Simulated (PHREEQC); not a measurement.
Part of a PHREEQC output (ion-association model, wateq4f.dat) (species under 1e-09 mol/kgw left out):

```
Initial solution 1.

-----------------------------Solution composition------------------------------

	Elements           Molality       Moles

	Cl                9.200e-04   9.200e-04
	Mg                4.400e-05   4.400e-05
	Na                7.800e-05   7.800e-05
	S(6)              1.260e-04   1.260e-04
	Zn                4.300e-05   4.300e-05

----------------------------Description of solution----------------------------

                                       pH  =   3.064      Charge balance
                                       pe  =   4.000
                        Activity of water  =   1.000
                 Ionic strength (mol/kgw)  =   1.332e-03
                       Mass of water (kg)  =   1.000e+00
                 Total alkalinity (eq/kg)  =  -9.200e-04
                       Temperature (°C)  =  65.00
                  Electrical balance (eq)  =  -9.463e-19
 Percent error, 100*(Cat-|An|)/(Cat+|An|)  =  -0.00
                               Iterations  =   7
                                  Total H  = 1.110134e+02
                                  Total O  = 5.550672e+01

----------------------------Distribution of species----------------------------

                                               Log       Log       Log    mole V
   Species          Molality    Activity  Molality  Activity     Gamma  cm³/mol

   H+              8.996e-04   8.628e-04    -3.046    -3.064    -0.018      0.00
   H2O             5.551e+01   1.000e+00     1.744    -0.000     0.000     18.37
Cl            9.200e-04
   Cl-             9.196e-04   8.796e-04    -3.036    -3.056    -0.019     (0)
   ZnCl+           4.107e-07   3.930e-07    -6.386    -6.406    -0.019     (0)
Mg            4.400e-05
   Mg+2            4.222e-05   3.550e-05    -4.375    -4.450    -0.075     (0)
   MgSO4           1.782e-06   1.782e-06    -5.749    -5.749     0.000     (0)
Na            7.800e-05
   Na+             7.796e-05   7.460e-05    -4.108    -4.127    -0.019     (0)
   NaSO4-          4.217e-08   4.037e-08    -7.375    -7.394    -0.019     (0)
S(6)          1.260e-04
   SO4-2           1.029e-04   8.634e-05    -3.988    -4.064    -0.076     (0)
   HSO4-           2.039e-05   1.952e-05    -4.690    -4.710    -0.019     (0)
   MgSO4           1.782e-06   1.782e-06    -5.749    -5.749     0.000     (0)
   ZnSO4           9.303e-07   9.306e-07    -6.031    -6.031     0.000     (0)
   NaSO4-          4.217e-08   4.037e-08    -7.375    -7.394    -0.019     (0)
Zn            4.300e-05
   Zn+2            4.166e-05   3.504e-05    -4.380    -4.455    -0.075     (0)
   ZnSO4           9.303e-07   9.306e-07    -6.031    -6.031     0.000     (0)
   ZnCl+           4.107e-07   3.930e-07    -6.386    -6.406    -0.019     (0)

------------------------------Saturation indices-------------------------------

  Phase               SI** log IAP   log K(338 K,   1 atm)

  Bianchite        -6.74     -8.52   -1.78  ZnSO4:6H2O
  Brucite         -12.81      1.68   14.49  Mg(OH)2
  Epsomite         -6.62     -8.51   -1.90  MgSO4:7H2O
  Goslarite        -6.85     -8.52   -1.67  ZnSO4:7H2O
  H2(g)           -14.13    -17.43   -3.30  H2
  H2O(g)           -0.60     -0.00    0.60  H2O
  Halite           -8.84     -7.18    1.66  NaCl
  Mirabilite      -12.85    -12.32    0.53  Na2SO4:10H2O
  O2(g)           -43.06    -46.14   -3.08  O2
  Thenardite      -12.09    -12.32   -0.23  Na2SO4
  Zincite(c)       -7.57      1.67    9.24  ZnO
  Zincosite        -9.86     -8.52    1.35  ZnSO4
  Zn(OH)2-a       -10.78      1.67   12.45  Zn(OH)2
  Zn(OH)2-b       -10.08      1.67   11.75  Zn(OH)2
  Zn(OH)2-c       -10.53      1.67   12.20  Zn(OH)2
  Zn(OH)2-e        -9.83      1.67   11.50  Zn(OH)2
  Zn(OH)2-g       -10.04      1.67   11.71  Zn(OH)2
  Zn2(OH)2SO4     -14.35     -6.85    7.50  Zn2(OH)2SO4
  Zn2(OH)3Cl      -17.97     -2.77   15.20  Zn2(OH)3Cl
  Zn3O(SO4)2      -29.01    -15.37   13.64  ZnO:2ZnSO4
  Zn4(OH)6SO4     -31.90     -3.50   28.40  Zn4(OH)6SO4
  Zn5(OH)8Cl2     -42.38     -3.88   38.50  Zn5(OH)8Cl2
  ZnCl2           -16.08    -10.57    5.51  ZnCl2
  ZnMetal         -35.02    -12.46   22.57  Zn
  ZnO(a)           -9.64      1.67   11.31  ZnO
  ZnSO4:H2O        -7.03     -8.52   -1.49  ZnSO4:H2O

**For a gas, SI = log10(fugacity). Fugacity = pressure * phi / 1 atm.
  For ideal gases, phi = 1.
```

What share of the Mg does its main species hold, and what mean charge does dissolved Mg carry?

Mg+2 holds 96 % of the Mg; over all its species the charge per Mg is 1.92.

Precipitation was switched off in this run. Away from 25 °C the constants follow the database's enthalpies or fits; those with neither stay at their 25 °C values. Rows of some solids may be left out of the saturation table. The pe isn't typed and stays at its default of 4, so the indices of metals, sulfur and redox gases mean little. Solids whose constants lack an enthalpy keep their 25 °C log K in the table.
